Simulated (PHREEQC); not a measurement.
PHREEQC input (ion-association model, phreeqc.dat):

```
SOLUTION 1
  temp 87
  units mmol/kgw
  pH 7 charge
  Cl 13.8
  Sr 6.9
  S(6) 31.8
  Na 9.6
  Mg 27
END
```

Output (species under 1e-12 mol/kgw left out):

```
Initial solution 1.

-----------------------------Solution composition------------------------------

	Elements           Molality       Moles

	Cl                1.380e-02   1.380e-02
	Mg                2.700e-02   2.700e-02
	Na                9.600e-03   9.600e-03
	S(6)              3.180e-02   3.180e-02
	Sr                6.900e-03   6.900e-03

----------------------------Description of solution----------------------------

                                       pH  =   6.116      Charge balance
                                       pe  =   4.000
    Specific Conductance (µS/cm,  87°C)  = 10302
                        Density (g/cm³)  =   0.97187
                               Volume (L)  =   1.03411
                        Activity of water  =   0.999
                 Ionic strength (mol/kgw)  =   6.455e-02
                       Mass of water (kg)  =   1.000e+00
                 Total alkalinity (eq/kg)  =  -7.103e-15
                       Temperature (°C)  =  87.00
                  Electrical balance (eq)  =   5.892e-11
 Percent error, 100*(Cat-|An|)/(Cat+|An|)  =   0.00
                               Iterations  =  11
                                  Total H  = 1.110124e+02
                                  Total O  = 5.563342e+01

----------------------------Distribution of species----------------------------

                                               Log       Log       Log    mole V
   Species          Molality    Activity  Molality  Activity     Gamma  cm³/mol

   H+              9.271e-07   7.657e-07    -6.033    -6.116    -0.083      0.00
   OH-             5.898e-07   4.543e-07    -6.229    -6.343    -0.113     -4.57
   H2O             5.551e+01   9.988e-01     1.744    -0.001     0.000     18.63
Cl            1.380e-02
   Cl-             1.380e-02   1.068e-02    -1.860    -1.971    -0.111     17.37
Mg            2.700e-02
   MgSO4           1.677e-02   1.702e-02    -1.775    -1.769     0.006      7.08
   Mg+2            1.023e-02   4.190e-03    -1.990    -2.378    -0.387    -23.52
   MgOH+           2.542e-06   2.044e-06    -5.595    -5.689    -0.095     (0)
Na            9.600e-03
   Na+             9.304e-03   7.325e-03    -2.031    -2.135    -0.104      0.49
   NaSO4-          2.961e-04   2.349e-04    -3.529    -3.629    -0.101     10.42
S(6)          3.180e-02
   MgSO4           1.677e-02   1.702e-02    -1.775    -1.769     0.006      7.08
   SO4-2           1.201e-02   4.620e-03    -1.920    -2.335    -0.415     15.86
   SrSO4           2.716e-03   2.757e-03    -2.566    -2.560     0.006     25.47
   NaSO4-          2.961e-04   2.349e-04    -3.529    -3.629    -0.101     10.42
   HSO4-           2.204e-06   1.725e-06    -5.657    -5.763    -0.106     41.50
Sr            6.900e-03
   Sr+2            4.184e-03   1.672e-03    -2.378    -2.777    -0.398    -18.45
   SrSO4           2.716e-03   2.757e-03    -2.566    -2.560     0.006     25.47
   SrOH+           1.419e-10   1.119e-10    -9.848    -9.951    -0.103     (0)

------------------------------Saturation indices-------------------------------

  Phase               SI** log IAP   log K(360 K,   1 atm)

  Celestite         1.94     -5.11   -7.05  SrSO4
  H2(g)           -20.48    -23.60   -3.12  H2
  H2O(g)           -0.21     -0.00    0.21  H2O
  Halite           -5.72     -4.11    1.61  NaCl
  O2(g)           -25.50    -28.61   -3.11  O2

**For a gas, SI = log10(fugacity). Fugacity = pressure * phi / 1 atm.
  For ideal gases, phi = 1.
```

Precipitation was switched off in this run. The solution is supersaturated, for example in Celestite, so a real one may precipitate; this is no full list. Species that the database lacks are ignored. Constants without temperature data keep their 25 °C values here. Rows of some solids may be left out of the saturation table. The pe isn't typed and stays at its default of 4, so the indices of metals, sulfur and redox gases mean little. Solids whose constants lack an enthalpy keep their 25 °C log K in the table.
